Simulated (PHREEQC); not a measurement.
PHREEQC input (ion-association model, wateq4f.dat):

```
SOLUTION 1
  temp 70
  units mmol/kgw
  pH 7 charge
  F 247.6
  N(-3) 23
  Si 8.8
  B 46
  S(6) 0.61
END
```

Output (species under 1e-12 mol/kgw left out):

```
Initial solution 1.

-----------------------------Solution composition------------------------------

	Elements           Molality       Moles

	B                 4.600e-02   4.600e-02
	F                 2.476e-01   2.476e-01
	N(-3)             2.300e-02   2.300e-02
	S(6)              6.100e-04   6.100e-04
	Si                8.800e-03   8.800e-03

----------------------------Description of solution----------------------------

                                       pH  =   1.502      Charge balance
                                       pe  =   4.000
                        Activity of water  =   0.998
                 Ionic strength (mol/kgw)  =   6.935e-02
                       Mass of water (kg)  =   1.000e+00
                 Total alkalinity (eq/kg)  =  -2.258e-01
                       Temperature (°C)  =  70.00
                  Electrical balance (eq)  =  -1.571e-11
 Percent error, 100*(Cat-|An|)/(Cat+|An|)  =  -0.00
                               Iterations  =  12
                                  Total H  = 1.111817e+02
                                  Total O  = 5.552097e+01

----------------------------Distribution of species----------------------------

                                               Log       Log       Log    mole V
   Species          Molality    Activity  Molality  Activity     Gamma  cm³/mol

   H+              3.796e-02   3.144e-02    -1.421    -1.502    -0.082      0.00
   OH-             6.332e-12   4.890e-12   -11.198   -11.311    -0.112     (0)
   H2O             5.551e+01   9.976e-01     1.744    -0.001     0.000     18.43
B             4.600e-02
   BF4-            4.146e-02   3.143e-02    -1.382    -1.503    -0.120     (0)
   H3BO3           2.697e-03   2.740e-03    -2.569    -2.562     0.007     (0)
   BF3OH-          1.466e-03   1.111e-03    -2.834    -2.954    -0.120     (0)
   BF2(OH)2-       3.740e-04   2.835e-04    -3.427    -3.547    -0.120     (0)
   BF(OH)3-        5.026e-07   3.810e-07    -6.299    -6.419    -0.120     (0)
   H2BO3-          1.351e-10   1.024e-10    -9.870    -9.990    -0.120     (0)
F             2.476e-01
   BF4-            4.146e-02   3.143e-02    -1.382    -1.503    -0.120     (0)
   HF              2.584e-02   2.625e-02    -1.588    -1.581     0.007     (0)
   SiF6-2          8.297e-03   3.247e-03    -2.081    -2.489    -0.407     (0)
   BF3OH-          1.466e-03   1.111e-03    -2.834    -2.954    -0.120     (0)
   BF2(OH)2-       3.740e-04   2.835e-04    -3.427    -3.547    -0.120     (0)
   H2F2            3.067e-04   3.116e-04    -3.513    -3.506     0.007     (0)
   F-              3.003e-04   2.319e-04    -3.523    -3.635    -0.112     (0)
   HF2-            3.449e-05   2.664e-05    -4.462    -4.575    -0.112     (0)
   BF(OH)3-        5.026e-07   3.810e-07    -6.299    -6.419    -0.120     (0)
N(-3)         2.300e-02
   NH4+            2.299e-02   1.806e-02    -1.638    -1.743    -0.105     (0)
   NH4SO4-         1.204e-05   9.523e-06    -4.919    -5.021    -0.102     (0)
   NH3             5.095e-09   5.095e-09    -8.293    -8.293     0.000     (0)
S(6)          6.100e-04
   HSO4-           4.927e-04   3.868e-04    -3.307    -3.412    -0.105     (0)
   SO4-2           1.053e-04   4.093e-05    -3.978    -4.388    -0.410     (0)
   NH4SO4-         1.204e-05   9.523e-06    -4.919    -5.021    -0.102     (0)
Si            8.800e-03
   SiF6-2          8.297e-03   3.247e-03    -2.081    -2.489    -0.407     (0)
   H4SiO4          5.027e-04   5.108e-04    -3.299    -3.292     0.007     (0)
   H3SiO4-         1.014e-11   7.895e-12   -10.994   -11.103    -0.109     (0)

------------------------------Saturation indices-------------------------------

  Phase               SI** log IAP   log K(343 K,   1 atm)

  Chalcedony       -0.19     -3.29   -3.10  SiO2
  Cristobalite     -0.23     -3.29   -3.06  SiO2
  H2(g)           -11.00    -14.32   -3.32  H2
  H2O(g)           -0.50     -0.00    0.50  H2O
  NH3(g)           -9.28     -8.29    0.98  NH3
  O2(g)           -48.03    -51.12   -3.09  O2
  Quartz            0.12     -3.29   -3.40  SiO2
  Silicagel        -0.70     -3.29   -2.59  SiO2
  SiO2(a)          -0.90     -3.29   -2.39  SiO2

**For a gas, SI = log10(fugacity). Fugacity = pressure * phi / 1 atm.
  For ideal gases, phi = 1.
```

This is a speciation only: nothing precipitates in the calculation. Saturation is exceeded, for instance for Quartz (slow to form); the values hold only as long as no solid forms. Away from 25 °C the constants follow the database's enthalpies or fits; those with neither stay at their 25 °C values. SiF6-2 is the database's only silicon fluoride. Real BF4- forms and hydrolyses slowly; the run takes it at equilibrium. Rows of some solids may be left out of the saturation table. The pe isn't typed and stays at its default of 4, so the indices of metals, sulfur and redox gases mean little. Solids whose constants lack an enthalpy keep their 25 °C log K in the table.
